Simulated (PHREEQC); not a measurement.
Metal-bearing waste water: speciation

Make-up at 25 °C: 0.028 mol Pb(NO3)2, 0.00041 mol CaCl2, 0.086 mol NaH2PO4 and 0.00025 mol NaCl per kg of water. Closed to the air; pH follows from the charge balance.

Equilibrium calculation in PHREEQC: ion-association model, wateq4f.dat.

Question: Give the saturation index SI = log(IAP/K) of Litharge (PbO), Clpyromorphite (Pb5(PO4)3Cl), Halite (NaCl), Pb(OH)2 (Pb(OH)2), before anything precipitates. Which could form?

Answer: Litharge -5.98; Clpyromorphite +34.95; Halite -5.98; Pb(OH)2 -1.41. Supersaturated: Clpyromorphite. (pH 4.44.)

H3PO4, which wateq4f.dat lacks, is added to it with the constant of phreeqc.dat. The database has no phosphate complexes of Pb.

A positive SI says that a solid can form, not how fast.
